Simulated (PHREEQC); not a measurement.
PHREEQC input (ion-association model, phreeqc.dat):

```
SOLUTION 1
  temp 25
  pressure 100
  units mmol/kgw
  pH 7 charge
  B 1.5
  Na 0.033
END
```

Output:

```
Initial solution 1.

-----------------------------Solution composition------------------------------

	Elements           Molality       Moles

	B                 1.500e-03   1.500e-03
	Na                3.300e-05   3.300e-05

----------------------------Description of solution----------------------------

                                       pH  =   7.516      Charge balance
                                       pe  =   4.000
    Specific Conductance (µS/cm,  25°C)  = 1
                        Density (g/cm³)  =   1.00152
                               Volume (L)  =   0.99858
                        Activity of water  =   1.000
                 Ionic strength (mol/kgw)  =   3.303e-05
                       Mass of water (kg)  =   1.000e+00
                 Total alkalinity (eq/kg)  =   3.300e-05
                       Temperature (°C)  =  25.00
                           Pressure (atm)  = 100.00
                  Electrical balance (eq)  =  -9.325e-17
 Percent error, 100*(Cat-|An|)/(Cat+|An|)  =  -0.00
                               Iterations  =   6
                                  Total H  = 1.110169e+02
                                  Total O  = 5.551072e+01

----------------------------Distribution of species----------------------------

                                               Log       Log       Log    mole V
   Species          Molality    Activity  Molality  Activity     Gamma  cm³/mol

   OH-             3.652e-07   3.628e-07    -6.437    -6.440    -0.003     -3.77
   H+              3.067e-08   3.047e-08    -7.513    -7.516    -0.003      0.00
   H2O             5.551e+01   1.000e+00     1.744    -0.000     0.000     17.99
B             1.500e-03
   H3BO3           1.467e-03   1.467e-03    -2.833    -2.833     0.000     38.96
   H2BO3-          3.267e-05   3.245e-05    -4.486    -4.489    -0.003     (0)
H(0)          1.171e-26
   H2              5.853e-27   5.854e-27   -26.233   -26.233     0.000     28.56
Na            3.300e-05
   Na+             3.300e-05   3.278e-05    -4.481    -4.484    -0.003     -1.20
   NaOH            1.166e-21   1.166e-21   -20.933   -20.933     0.000     (0)
O(0)          0.000e+00
   O2              0.000e+00   0.000e+00   -40.005   -40.005     0.000     30.26

------------------------------Saturation indices-------------------------------

  Phase               SI** log IAP   log K(298 K, 100 atm)

  H2(g)           -23.08    -26.23   -3.15  H2
  H2O(g)           -1.47     -0.00    1.47  H2O
  O2(g)           -37.06    -40.01   -2.95  O2

**For a gas, SI = log10(fugacity). Fugacity = pressure * phi / 1 atm.
  For ideal gases, phi = 1.
```

Precipitation was switched off in this run. Under pressure, the constants of complexes without a molar volume in the database are unreliable. Rows of some solids may be left out of the saturation table. The pe isn't typed and stays at its default of 4, so the indices of metals, sulfur and redox gases mean little. The printed conductance leaves out ions that have no diffusion coefficient in the database. Solids without a molar volume get a wrong pressure term in the table.
